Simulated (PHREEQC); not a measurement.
A solution holds 0.036 mol KH2PO4, 0.00014 mol Na2CO3 and 0.042 mol KCl per kg of water, at 25 °C. Closed to the air; pH follows from the charge balance.

All values are PHREEQC results (ion-association model, phreeqc.dat), not measurements.

Question: The ionic strength comes out as 0.0786 mol/kgw. What activity coefficients do K+, Cl-, Na+, HPO4-2, H+ get?

Answer: K+ 0.78, Cl- 0.78, Na+ 0.80, HPO4-2 0.41, H+ 0.84.

This is a speciation only: nothing precipitates in the calculation. Complexes and solids missing from the database can't appear.
